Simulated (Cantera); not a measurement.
Cantera run:

```python
import numpy as np
import cantera as ct

gas_names = """
    N2 NO
""".split()
cond_names = """
    V2O3(s) V2O3(L) VO(s) VO(L)
""".split()


# ... load() reads the species with a 1 bar reference pressure and builds the phases ...
species = {s.name: s for s in load("nasa_gas.yaml", gas_names) + load("nasa_condensed.yaml", cond_names)}
# Each term lists the table entries of one substance; the one whose range holds T is used.
reactions = {
    '2 V2O3 + N2(g) = 4 VO + 2 NO(g)':
        [(-2, ['V2O3(s)', 'V2O3(L)']), (-1, ['N2']), (4, ['VO(s)', 'VO(L)']), (2, ['NO'])],
}


def pick(names, T):
    return next(species[n] for n in names if species[n].thermo.min_temp <= T <= species[n].thermo.max_temp)


results = []
for label, terms in reactions.items():
    print(label)
    print("     T/K   dH/kJ  dS/(J/K)   dG/kJ   log10 K")
    for T in [300, 1848, 1948, 2048, 2148, 2248, 2348]:
        used = [(nu, pick(names, T)) for nu, names in terms]
        dH = sum(nu * s.thermo.h(T) for nu, s in used) / 1e6
        dS = sum(nu * s.thermo.s(T) for nu, s in used) / 1e3
        dG = dH - T * dS / 1e3
        logK = -dG * 1e6 / (ct.gas_constant * T * np.log(10))
        results.append((label, T, dH, dS, dG, logK, [s.name for _, s in used]))
        print(f"{T:8g} {dH:8.1f} {dS:8.1f} {dG:8.1f} {logK:8.2f}")
```

Result:

```
2 V2O3 + N2(g) = 4 VO + 2 NO(g)
     T/K   dH/kJ  dS/(J/K)   dG/kJ   log10 K
     300    893.0    189.8    836.0  -145.57
    1848    892.7    186.0    548.9   -15.52
    1948    892.9    186.1    530.3   -14.22
    2048    893.1    186.2    511.7   -13.05
    2148   1105.8    289.4    484.2   -11.77
    2248   1099.4    286.5    455.4   -10.58
    2348    858.5    183.4    427.7    -9.52
```

Standard-state values (1 bar) from the NASA 1993 polynomials, evaluated with Cantera. VO: taken at fixed stoichiometry. Condensed species are held in their standard states even where they would react or evaporate.
